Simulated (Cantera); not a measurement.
An isothermal, constant-pressure homogeneous reactor starts with C₂H₆ : O₂ : N₂ = 0.0048 : 0.014 : 1 (molar parts), equivalence ratio 1.2, at 1325 K and 4.05 atm.

Model: GRI-Mech 3.0 (53 species, 325 reactions), integrated in Cantera.

One state of this run: x C₂H₆ = <1e-12; x O₂ = 1.79e-7; x N₂O = 2.17e-9; x H₂O = 0.0118; x NO₂ = 1.40e-12. x: mole fraction; the columns are a selection and need not sum to one.

Task: Which value of t (s) does it belong to?
(A) 1.17
(B) 0.00909
(C) 0.000800
(D) 0.00404

Result: B, 0.00909
